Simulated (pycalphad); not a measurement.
## Effect of Si content in Al-Si

Source of the numbers: pycalphad with the COST 507 light-alloy database (1999); pressure 1 atm. The database dates from 1999; later assessments differ in places, in temperatures and in the compounds included. Phase fractions are per mole of atoms.

```
alloy             liquidus (K)   first solid  solidus (K)              phases at 775 K
----------------  ------------  ------------  -----------  ---------------------------
Al-13.2Si (at.%)           869  diamond (Si)          850  fcc 0.87, diamond (Si) 0.13
Al-26.4Si (at.%)           [?]  diamond (Si)          850                          [?]
Al-39.6Si (at.%)          1222  diamond (Si)          850  fcc 0.61, diamond (Si) 0.39
Al-52.8Si (at.%)          1364  diamond (Si)          850  diamond (Si) 0.52, fcc 0.48
Al-79.2Si (at.%)          1577  diamond (Si)          850  diamond (Si) 0.79, fcc 0.21
```

Some entries are withheld; supply them.


- Al-26.4Si (at.%), liquidus (K): 1058
- Al-26.4Si (at.%), phases at 775 K: fcc 0.74, diamond (Si) 0.26
